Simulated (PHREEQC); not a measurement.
Part of a PHREEQC output (ion-association model, wateq4f.dat) (species under 1e-09 mol/kgw left out):

```
Initial solution 1.

-----------------------------Solution composition------------------------------

	Elements           Molality       Moles

	F                 2.787e-04   2.787e-04
	P                 6.800e-06   6.800e-06
	Si                4.200e-06   4.200e-06
	Tma               3.500e-06   3.500e-06

----------------------------Description of solution----------------------------

                                       pH  =   3.674      Charge balance
                                       pe  =   4.000
                        Activity of water  =   1.000
                 Ionic strength (mol/kgw)  =   2.189e-04
                       Mass of water (kg)  =   1.000e+00
                 Total alkalinity (eq/kg)  =  -2.820e-04
                       Temperature (°C)  =  25.00
                  Electrical balance (eq)  =   4.651e-14
 Percent error, 100*(Cat-|An|)/(Cat+|An|)  =   0.00
                               Iterations  =   7
                                  Total H  = 1.110127e+02
                                  Total O  = 5.550626e+01

----------------------------Distribution of species----------------------------

                                               Log       Log       Log    mole V
   Species          Molality    Activity  Molality  Activity     Gamma  cm³/mol

   H+              2.154e-04   2.119e-04    -3.667    -3.674    -0.007      0.00
   H2O             5.551e+01   1.000e+00     1.744    -0.000     0.000     18.07
F             2.787e-04
   F-              2.123e-04   2.087e-04    -3.673    -3.681    -0.007     (0)
   HF              6.630e-05   6.630e-05    -4.178    -4.178     0.000     (0)
   HF2-            5.400e-08   5.309e-08    -7.268    -7.275    -0.007     (0)
   H2F2            1.146e-08   1.146e-08    -7.941    -7.941     0.000     (0)
P             6.800e-06
   H2PO4-          6.596e-06   6.485e-06    -5.181    -5.188    -0.007     (0)
   H3PO4           2.023e-07   2.023e-07    -6.694    -6.694     0.000     (0)
   HPO4-2          2.034e-09   1.900e-09    -8.692    -8.721    -0.029     (0)
Si            4.200e-06
   H4SiO4          4.200e-06   4.200e-06    -5.377    -5.377     0.000     (0)
Tma           3.500e-06
   Tma+            3.500e-06   3.441e-06    -5.456    -5.463    -0.007     (0)

------------------------------Saturation indices-------------------------------

  Phase               SI** log IAP   log K(298 K,   1 atm)

  Chalcedony       -1.83     -5.38   -3.55  SiO2
  Cristobalite     -1.79     -5.38   -3.59  SiO2
  H2(g)           -15.35    -18.50   -3.15  H2
  H2O(g)           -1.51     -0.00    1.51  H2O
  O2(g)           -52.49    -55.38   -2.89  O2
  Quartz           -1.40     -5.38   -3.98  SiO2
  Silicagel        -2.36     -5.38   -3.02  SiO2
  SiO2(a)          -2.66     -5.38   -2.71  SiO2

**For a gas, SI = log10(fugacity). Fugacity = pressure * phi / 1 atm.
  For ideal gases, phi = 1.
```

**Question.** What share of the P does its main species hold, and what mean charge does dissolved P carry?

**Answer.** H2PO4- holds 97 % of the P; over all its species the charge per P is -0.97.

No solid was allowed to form. (CH3)4N+ isn't in the database: it is added as a free cation with an ion size of 4 Å. H3PO4, which wateq4f.dat lacks, is added to it with the constant of phreeqc.dat. SiF6-2 is the database's only silicon fluoride. Rows of some solids may be left out of the saturation table. The pe isn't typed and stays at its default of 4, so the indices of metals, sulfur and redox gases mean little.
